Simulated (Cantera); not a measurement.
Premixed flame

A freely propagating, adiabatic, planar premixed flame of 5.65 % C2H6, 19.8 % O2, 74.6 % N2, unburnt at 575 K and 4.93 atm; mixture-averaged transport, grid criteria slope 0.08 and curve 0.16, no radiation.

Model: GRI-Mech 3.0 (53 species, 325 reactions), integrated in Cantera. Burning velocities carry a grid error of a few per cent, more on coarse grids.

```tsv
z (mm)	T (K)	u (m/s)	x C2H6	x O2	x H2	x NO	x HO2	x O
-0.239	575	0.882	0.0564	0.198	0.000934	<1e-8	1.81e-7	<1e-8
-0.159	578	0.887	0.0563	0.197	0.00256	<1e-8	2.21e-6	<1e-8
-0.119	586	0.903	0.0561	0.196	0.00445	1.71e-8	1.04e-5	<1e-8
-0.0796	645	1.000	0.0546	0.190	0.00802	1.46e-7	7.42e-5	<1e-8
-0.0398	1010	1.60	0.0398	0.154	0.0138	2.52e-6	0.000535	6.59e-7
-0.0199	1428	2.31	0.0173	0.110	0.0168	8.02e-6	0.000520	3.18e-5
0	1843	3.03	0.00101	0.0623	0.0166	1.69e-5	0.000194	0.000600
0.0199	2032	3.33	2.22e-6	0.0353	0.0125	2.91e-5	3.76e-5	0.00227
0.0398	2107	3.44	<1e-8	0.0253	0.0103	3.86e-5	1.97e-5	0.00300
0.0796	2194	3.55	<1e-8	0.0190	0.00933	5.02e-5	1.22e-5	0.00263
0.159	2285	3.68	<1e-8	0.0147	0.00792	6.65e-5	7.12e-6	0.00174
0.318	2362	3.79	<1e-8	0.0112	0.00615	9.18e-5	4.04e-6	0.00101
0.636	2413	3.85	<1e-8	0.00868	0.00485	0.000130	2.56e-6	0.000622
```
x: mole fraction of selected species; z is measured from the peak of heat release.

```json
{
 "laminar_burning_velocity": "88.1 cm/s",
 "thermal_thickness": "0.0796 mm",
 "peak x(H2)": "0.0175",
 "peak x(HO2)": "0.000593",
 "peak x(O)": "0.00301",
 "grid_points": "146"
}
```
